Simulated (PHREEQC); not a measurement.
Predominance of As at 10 °C: total As 3e-05 mol/kgw, P 0.04, in an inert sodium salt; pH is set by adding NaOH or an inert acid, and the ionic strength runs from 0.13 to 0.34 mol/kgw over the map. No CO2 enters from the air. The second axis is pe, inside the stability field of water, with full redox equilibrium. The run lets Arsenolite, As_native precipitate or redissolve, and no other solid.  Each point names the form that holds most of the As.

All values are PHREEQC results (ion-association model, wateq4f.dat), not measurements.

Problem. Which form predominates at each of these points? (1) pH 13, pe -7 (Eh -0.39 V); (2) pH 13, pe 6.5 (Eh 0.37 V); (3) pH 1, pe 3.5 (Eh 0.20 V); (4) pH 4, pe 15.5 (Eh 0.87 V); (5) pH 7, pe -2.5 (Eh -0.14 V); (6) pH 8, pe 5 (Eh 0.28 V).

Solution. (1) AsO4-3; (2) AsO4-3; (3) H3AsO3 (aq); (4) H2AsO4-; (5) H3AsO3 (aq); (6) HAsO4-2.

Phases and species missing from the database can't appear, and slow reactions may keep a real system off this map. H3PO4, which wateq4f.dat lacks, is added to it with the constant of phreeqc.dat. At this temperature some constants are extrapolated from 25 °C, and those without enthalpy data are left unchanged.
